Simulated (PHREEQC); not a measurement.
PHREEQC input (ion-association model, phreeqc.dat):

```
SOLUTION 1
  temp 25
  units mol/kgw
  pH 7 charge
  F 0.346
  Si 0.026
  Cl 0.29
END
```

Output (species under 1e-08 mol/kgw left out):

```
Initial solution 1.

-----------------------------Solution composition------------------------------

	Elements           Molality       Moles

	Cl                2.900e-01   2.900e-01
	F                 3.460e-01   3.460e-01
	Si                2.600e-02   2.600e-02

----------------------------Description of solution----------------------------

                                       pH  =   0.575      Charge balance
                                       pe  =   4.000
    Specific Conductance (µS/cm,  25°C)  = 105112
                        Density (g/cm³)  =   1.00616
                               Volume (L)  =   1.01189
                        Activity of water  =   0.986
                 Ionic strength (mol/kgw)  =   3.693e-01
                       Mass of water (kg)  =   1.000e+00
                 Total alkalinity (eq/kg)  =  -6.360e-01
                       Temperature (°C)  =  25.00
                  Electrical balance (eq)  =   2.123e-14
 Percent error, 100*(Cat-|An|)/(Cat+|An|)  =   0.00
                               Iterations  =  11
                                  Total H  = 1.115444e+02
                                  Total O  = 5.550622e+01

----------------------------Distribution of species----------------------------

                                               Log       Log       Log    mole V
   Species          Molality    Activity  Molality  Activity     Gamma  cm³/mol

   H+              3.433e-01   2.660e-01    -0.464    -0.575    -0.111      0.00
   H2O             5.551e+01   9.856e-01     1.744    -0.006     0.000     18.07
Cl            2.900e-01
   Cl-             2.900e-01   1.945e-01    -0.538    -0.711    -0.173     18.60
F             3.460e-01
   HF              1.881e-01   2.048e-01    -0.726    -0.689     0.037     12.50
   SiF6-2          2.600e-02   6.230e-03    -1.585    -2.206    -0.620     44.75
   F-              7.815e-04   5.134e-04    -3.107    -3.290    -0.182     -0.77
   HF2-            5.522e-04   4.035e-04    -3.258    -3.394    -0.136     22.60
Si            2.600e-02
   SiF6-2          2.600e-02   6.230e-03    -1.585    -2.206    -0.620     44.75

------------------------------Saturation indices-------------------------------

  Phase               SI** log IAP   log K(298 K,   1 atm)

  Chalcedony       -6.81    -10.36   -3.55  SiO2
  H2(g)            -9.20    -12.30   -3.10  H2
  H2O(g)           -1.51     -0.01    1.50  H2O
  O2(g)           -64.90    -67.79   -2.89  O2
  Quartz           -6.38    -10.36   -3.98  SiO2
  SiO2(a)          -7.65    -10.36   -2.71  SiO2

**For a gas, SI = log10(fugacity). Fugacity = pressure * phi / 1 atm.
  For ideal gases, phi = 1.
```

No solid was allowed to form. Species that the database lacks are ignored. SiF6-2 is the database's only silicon fluoride. Rows of some solids may be left out of the saturation table. The pe isn't typed and stays at its default of 4, so the indices of metals, sulfur and redox gases mean little. The printed conductance leaves out ions that have no diffusion coefficient in the database.
